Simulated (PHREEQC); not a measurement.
Part of a PHREEQC output (ion-association model, wateq4f.dat) (species under 1e-09 mol/kgw left out):

```
Initial solution 1.

-----------------------------Solution composition------------------------------

	Elements           Molality       Moles

	Cl                3.200e-02   3.200e-02
	Cu(2)             2.600e-02   2.600e-02
	K                 3.200e-02   3.200e-02
	S(6)              8.100e-02   8.100e-02

----------------------------Description of solution----------------------------

                                       pH  =   1.300      Charge balance
                                       pe  =   4.000
                        Activity of water  =   0.996
                 Ionic strength (mol/kgw)  =   1.678e-01
                       Mass of water (kg)  =   1.000e+00
                 Total alkalinity (eq/kg)  =  -1.100e-01
                       Temperature (°C)  =  25.00
                  Electrical balance (eq)  =   2.393e-13
 Percent error, 100*(Cat-|An|)/(Cat+|An|)  =   0.00
                               Iterations  =   9
                                  Total H  = 1.111224e+02
                                  Total O  = 5.583022e+01

----------------------------Distribution of species----------------------------

                                               Log       Log       Log    mole V
   Species          Molality    Activity  Molality  Activity     Gamma  cm³/mol

   H+              6.224e-02   5.007e-02    -1.206    -1.300    -0.094      0.00
   H2O             5.551e+01   9.962e-01     1.744    -0.002     0.000     18.07
Cl            3.200e-02
   Cl-             3.150e-02   2.284e-02    -1.502    -1.641    -0.140     (0)
   CuCl+           4.952e-04   3.622e-04    -3.305    -3.441    -0.136     (0)
   CuCl2           4.275e-06   4.443e-06    -5.369    -5.352     0.017     (0)
Cu(2)         2.600e-02
   Cu+2            1.709e-02   5.892e-03    -1.767    -2.230    -0.462     (0)
   CuSO4           8.415e-03   8.746e-03    -2.075    -2.058     0.017     (0)
   CuCl+           4.952e-04   3.622e-04    -3.305    -3.441    -0.136     (0)
   CuCl2           4.275e-06   4.443e-06    -5.369    -5.352     0.017     (0)
   CuOH+           1.603e-09   1.172e-09    -8.795    -8.931    -0.136     (0)
K             3.200e-02
   K+              3.051e-02   2.212e-02    -1.516    -1.655    -0.140     (0)
   KSO4-           1.494e-03   1.130e-03    -2.826    -2.947    -0.121     (0)
S(6)          8.100e-02
   HSO4-           4.776e-02   3.540e-02    -1.321    -1.451    -0.130     (0)
   SO4-2           2.333e-02   7.271e-03    -1.632    -2.138    -0.506     (0)
   CuSO4           8.415e-03   8.746e-03    -2.075    -2.058     0.017     (0)
   KSO4-           1.494e-03   1.130e-03    -2.826    -2.947    -0.121     (0)

------------------------------Saturation indices-------------------------------

  Phase               SI** log IAP   log K(298 K,   1 atm)

  Antlerite       -11.92     -3.63    8.29  Cu3(OH)4SO4
  Atacamite        -9.54     -2.20    7.34  Cu2(OH)3Cl
  Brochantite     -18.60     -3.26   15.34  Cu4(OH)6SO4
  Chalcanthite     -1.74     -4.38   -2.64  CuSO4:5H2O
  Cu(OH)2          -8.27      0.37    8.64  Cu(OH)2
  CuOCuSO4        -15.53     -4.00   11.53  CuO:CuSO4
  CuSO4            -7.38     -4.37    3.01  CuSO4
  H2(g)           -10.60    -13.75   -3.15  H2
  H2O(g)           -1.51     -0.00    1.51  H2O
  Langite         -20.06     -3.27   16.79  Cu4(OH)6SO4:H2O
  Melanothallite   -9.24     -5.51    3.73  CuCl2
  O2(g)           -61.99    -64.88   -2.89  O2
  Tenorite         -7.25      0.37    7.62  CuO

**For a gas, SI = log10(fugacity). Fugacity = pressure * phi / 1 atm.
  For ideal gases, phi = 1.
```

**Question.** What share of the S does its main species hold, and what mean charge does dissolved S carry?

**Answer.** HSO4- holds 59 % of the S; over all its species the charge per S is -1.18.

Precipitation was switched off in this run. Rows of some solids may be left out of the saturation table. The pe isn't typed and stays at its default of 4, so the indices of metals, sulfur and redox gases mean little.
